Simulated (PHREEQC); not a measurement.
0.4 mol of Pyrite (FeS2) reacts with 1 kg of water holding 6.5 mmol/kgw H2SO4 and 3 mmol/kgw MgCl2 at 25 °C by the database's rate law, with log area 0.7 (m² per mol), exponents 0.67, 0.5 (O2) and -0.11 (H+). O2 is buffered at 0.21 atm. No CO2 enters from the air. No other solid was allowed to form.

Computed with PHREEQC (ion-association model, phreeqc.dat).

| time (s) | pH | dissolved Fe (mol/kgw) | dissolved S (mol/kgw) |
|---|---|---|---|
| 6250 | 2.02 | 2.17e-6 | 0.00650 |
| 12500 | 2.02 | 4.35e-6 | 0.00651 |
| 18750 | 2.02 | 6.52e-6 | 0.00651 |
| 25000 | 2.02 | 8.69e-6 | 0.00652 |
| 31250 | 2.02 | 1.09e-5 | 0.00652 |
| 37500 | 2.02 | 1.30e-5 | 0.00653 |
| 43750 | 2.02 | 1.52e-5 | 0.00653 |
| 50000 | 2.02 | 1.74e-5 | 0.00653 |
| 56250 | 2.02 | 1.96e-5 | 0.00654 |
| 62500 | 2.02 | 2.17e-5 | 0.00654 |
| 68750 | 2.02 | 2.39e-5 | 0.00655 |
| 75000 | 2.02 | 2.61e-5 | 0.00655 |
| 81250 | 2.02 | 2.82e-5 | 0.00656 |
| 87500 | 2.02 | 3.04e-5 | 0.00656 |
| 93750 | 2.02 | 3.26e-5 | 0.00657 |
| 100000 | 2.02 | 3.48e-5 | 0.00657 |

Along this series the solution becomes supersaturated in solids that the run did not let form, among them Hematite.
